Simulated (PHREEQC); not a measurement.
PHREEQC input (ion-association model, phreeqc.dat):

```
SOLUTION 1
  temp 25
  pressure 10
  units mmol/kgw
  pH 7 charge
  Cl 103.3
  Zn 48
  K 7.3
  S(6) 12
  Mn(2) 12
END
```

Output (species under 1e-08 mol/kgw left out):

```
Initial solution 1.

-----------------------------Solution composition------------------------------

	Elements           Molality       Moles

	Cl                1.033e-01   1.033e-01
	K                 7.300e-03   7.300e-03
	Mn(2)             1.200e-02   1.200e-02
	S(6)              1.200e-02   1.200e-02
	Zn                4.800e-02   4.800e-02

----------------------------Description of solution----------------------------

                                       pH  =   5.247      Charge balance
                                       pe  =   4.000
    Specific Conductance (µS/cm,  25°C)  = 10376
                        Density (g/cm³)  =   1.00539
                               Volume (L)  =   1.00349
                        Activity of water  =   0.997
                 Ionic strength (mol/kgw)  =   1.647e-01
                       Mass of water (kg)  =   1.000e+00
                 Total alkalinity (eq/kg)  =   6.662e-16
                       Temperature (°C)  =  25.00
                           Pressure (atm)  = 10.00
                  Electrical balance (eq)  =  -1.500e-12
 Percent error, 100*(Cat-|An|)/(Cat+|An|)  =  -0.00
                               Iterations  =   7
                                  Total H  = 1.110124e+02
                                  Total O  = 5.555422e+01

----------------------------Distribution of species----------------------------

                                               Log       Log       Log    mole V
   Species          Molality    Activity  Molality  Activity     Gamma  cm³/mol

   H+              7.036e-06   5.666e-06    -5.153    -5.247    -0.094      0.00
   H2O             5.551e+01   9.971e-01     1.744    -0.001     0.000     18.06
Cl            1.033e-01
   Cl-             9.821e-02   7.170e-02    -1.008    -1.144    -0.137     18.43
   ZnCl+           3.313e-03   2.428e-03    -2.480    -2.615    -0.135    -14.22
   MnCl+           1.306e-03   9.810e-04    -2.884    -3.008    -0.124     -2.84
   ZnCl2           1.693e-04   1.759e-04    -3.771    -3.755     0.016    102.02
   MnCl2           2.881e-05   2.992e-05    -4.541    -4.524     0.016     85.89
   ZnCl3-          2.006e-05   1.470e-05    -4.698    -4.833    -0.135     16.01
   ZnOHCl          5.069e-06   5.265e-06    -5.295    -5.279     0.016     (0)
   ZnCl4-2         1.591e-06   5.069e-07    -5.798    -6.295    -0.497    146.99
   MnCl3-          8.040e-07   6.041e-07    -6.095    -6.219    -0.124     44.13
K             7.300e-03
   K+              7.215e-03   5.244e-03    -2.142    -2.280    -0.139      9.34
   KSO4-           8.470e-05   6.421e-05    -4.072    -4.192    -0.120     34.44
Mn(2)         1.200e-02
   Mn+2            9.670e-03   3.354e-03    -2.015    -2.474    -0.460    -17.65
   MnCl+           1.306e-03   9.810e-04    -2.884    -3.008    -0.124     -2.84
   MnSO4           9.951e-04   1.034e-03    -3.002    -2.986     0.016     22.57
   MnCl2           2.881e-05   2.992e-05    -4.541    -4.524     0.016     85.89
   MnCl3-          8.040e-07   6.041e-07    -6.095    -6.219    -0.124     44.13
   MnOH+           2.020e-08   1.517e-08    -7.695    -7.819    -0.124     (0)
S(6)          1.200e-02
   SO4-2           5.570e-03   1.749e-03    -2.254    -2.757    -0.503     15.88
   ZnSO4           4.896e-03   5.085e-03    -2.310    -2.294     0.016     21.71
   MnSO4           9.951e-04   1.034e-03    -3.002    -2.986     0.016     22.57
   Zn(SO4)2-2      2.263e-04   7.357e-05    -3.645    -4.133    -0.488    -10.51
   KSO4-           8.470e-05   6.421e-05    -4.072    -4.192    -0.120     34.44
   HSO4-           1.264e-06   9.544e-07    -5.898    -6.020    -0.122     40.59
Zn            4.800e-02
   Zn+2            3.937e-02   1.255e-02    -1.405    -1.902    -0.497    -24.46
   ZnSO4           4.896e-03   5.085e-03    -2.310    -2.294     0.016     21.71
   ZnCl+           3.313e-03   2.428e-03    -2.480    -2.615    -0.135    -14.22
   Zn(SO4)2-2      2.263e-04   7.357e-05    -3.645    -4.133    -0.488    -10.51
   ZnCl2           1.693e-04   1.759e-04    -3.771    -3.755     0.016    102.02
   ZnCl3-          2.006e-05   1.470e-05    -4.698    -4.833    -0.135     16.01
   ZnOHCl          5.069e-06   5.265e-06    -5.295    -5.279     0.016     (0)
   ZnOH+           3.198e-06   2.415e-06    -5.495    -5.617    -0.122     (0)
   ZnCl4-2         1.591e-06   5.069e-07    -5.798    -6.295    -0.497    146.99

------------------------------Saturation indices-------------------------------

  Phase               SI** log IAP   log K(298 K,  10 atm)

  H2(g)           -18.54    -21.65   -3.11  H2
  H2O(g)           -1.50     -0.00    1.50  H2O
  Hausmannite     -18.48     42.55   61.03  Mn3O4
  Manganite        -8.07     17.26   25.34  MnOOH
  O2(g)           -46.20    -49.09   -2.90  O2
  Pyrochroite      -7.18      8.02   15.20  Mn(OH)2
  Pyrolusite      -14.87     26.51   41.37  MnO2:H2O
  Sylvite          -4.33     -3.42    0.90  KCl
  Zn(OH)2(e)       -2.91      8.59   11.50  Zn(OH)2

**For a gas, SI = log10(fugacity). Fugacity = pressure * phi / 1 atm.
  For ideal gases, phi = 1.
```

Precipitation was switched off in this run. Rows of some solids may be left out of the saturation table. The pe isn't typed and stays at its default of 4, so the indices of metals, sulfur and redox gases mean little. The printed conductance leaves out ions that have no diffusion coefficient in the database.
